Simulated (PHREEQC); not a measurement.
PHREEQC input (ion-association model, wateq4f.dat):

```
SOLUTION 1
  temp 35
  units mol/kgw
  pH 7 charge
  S(6) 0.00099
  Ni 0.00099
  B 0.29
  Cl 0.217
  Na 0.19
END
```

Output (species under 1e-12 mol/kgw left out):

```
Initial solution 1.

-----------------------------Solution composition------------------------------

	Elements           Molality       Moles

	B                 2.900e-01   2.900e-01
	Cl                2.170e-01   2.170e-01
	Na                1.900e-01   1.900e-01
	Ni                9.900e-04   9.900e-04
	S(6)              9.900e-04   9.900e-04

----------------------------Description of solution----------------------------

                                       pH  =   1.677      Charge balance
                                       pe  =   4.000
                        Activity of water  =   0.988
                 Ionic strength (mol/kgw)  =   2.194e-01
                       Mass of water (kg)  =   1.000e+00
                 Total alkalinity (eq/kg)  =  -2.700e-02
                       Temperature (°C)  =  35.00
                  Electrical balance (eq)  =   1.392e-16
 Percent error, 100*(Cat-|An|)/(Cat+|An|)  =   0.00
                               Iterations  =   9
                                  Total H  = 1.119094e+02
                                  Total O  = 5.638018e+01

----------------------------Distribution of species----------------------------

                                               Log       Log       Log    mole V
   Species          Molality    Activity  Molality  Activity     Gamma  cm³/mol

   H+              2.657e-02   2.102e-02    -1.576    -1.677    -0.102      0.00
   OH-             1.387e-12   9.647e-13   -11.858   -12.016    -0.158     (0)
   H2O             5.551e+01   9.877e-01     1.744    -0.005     0.000     18.12
B             2.900e-01
   H3BO3           2.900e-01   3.050e-01    -0.538    -0.516     0.022     (0)
   H2BO3-          1.492e-08   9.961e-09    -7.826    -8.002    -0.175     (0)
Cl            2.170e-01
   Cl-             2.168e-01   1.519e-01    -0.664    -0.818    -0.155     (0)
   NiCl+           1.248e-04   9.220e-05    -3.904    -4.035    -0.131     (0)
   NiCl2           4.834e-05   5.084e-05    -4.316    -4.294     0.022     (0)
Na            1.900e-01
   Na+             1.899e-01   1.395e-01    -0.722    -0.855    -0.134     (0)
   NaSO4-          1.213e-04   8.939e-05    -3.916    -4.049    -0.133     (0)
Ni            9.900e-04
   Ni+2            8.110e-04   2.417e-04    -3.091    -3.617    -0.526     (0)
   NiCl+           1.248e-04   9.220e-05    -3.904    -4.035    -0.131     (0)
   NiCl2           4.834e-05   5.084e-05    -4.316    -4.294     0.022     (0)
   NiSO4           5.854e-06   6.157e-06    -5.233    -5.211     0.022     (0)
   Ni(SO4)2-2      1.228e-10   3.658e-11    -9.911   -10.437    -0.526     (0)
   NiOH+           4.188e-12   3.094e-12   -11.378   -11.509    -0.131     (0)
S(6)          9.900e-04
   SO4-2           4.339e-04   1.202e-04    -3.363    -3.920    -0.557     (0)
   HSO4-           4.289e-04   3.083e-04    -3.368    -3.511    -0.143     (0)
   NaSO4-          1.213e-04   8.939e-05    -3.916    -4.049    -0.133     (0)
   NiSO4           5.854e-06   6.157e-06    -5.233    -5.211     0.022     (0)
   Ni(SO4)2-2      1.228e-10   3.658e-11    -9.911   -10.437    -0.526     (0)

------------------------------Saturation indices-------------------------------

  Phase               SI** log IAP   log K(308 K,   1 atm)

  Bunsenite       -12.15     -0.27   11.88  NiO
  H2(g)           -11.35    -14.55   -3.19  H2
  H2O(g)           -1.27     -0.01    1.26  H2O
  Halite           -3.28     -1.67    1.60  NaCl
  Mirabilite       -5.02     -5.68   -0.66  Na2SO4:10H2O
  Morenosite       -5.28     -7.57   -2.29  NiSO4:7H2O
  Ni(OH)2         -11.80     -0.27   11.52  Ni(OH)2
  Ni4(OH)6SO4     -40.36     -8.36   32.00  Ni4(OH)6SO4
  O2(g)           -57.22    -60.18   -2.96  O2
  Retgersite       -5.56     -7.57   -2.01  NiSO4:6H2O
  Thenardite       -5.44     -5.63   -0.19  Na2SO4

**For a gas, SI = log10(fugacity). Fugacity = pressure * phi / 1 atm.
  For ideal gases, phi = 1.
```

No solid was allowed to form. Rows of some solids may be left out of the saturation table. The pe isn't typed and stays at its default of 4, so the indices of metals, sulfur and redox gases mean little. Solids whose constants lack an enthalpy keep their 25 °C log K in the table.
